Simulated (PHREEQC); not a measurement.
2.4 mol of Pyrite (FeS2) reacts with 1 kg of water holding 0.00021 mol/kgw HCl at 25 °C by the database's rate law, with log area 0.6 (m² per mol), exponents 0.67, 0.5 (O2) and -0.11 (H+). Oxygen is held at 0.21 atm. CO2 from the air is kept out. Nothing may precipitate in this run.

All values are PHREEQC results (ion-association model, phreeqc.dat), not measurements.

Predict dissolved Fe (mol/kgw), dissolved S (mol/kgw) at time (s) = 2510, 6310.


| time (s) | dissolved Fe (mol/kgw) | dissolved S (mol/kgw) |
|---|---|---|
| 2510 | 6.40e-6 | 1.28e-5 |
| 6310 | 1.60e-5 | 3.20e-5 |

Along this series the solution becomes supersaturated in solids that the run did not let form, among them Goethite.
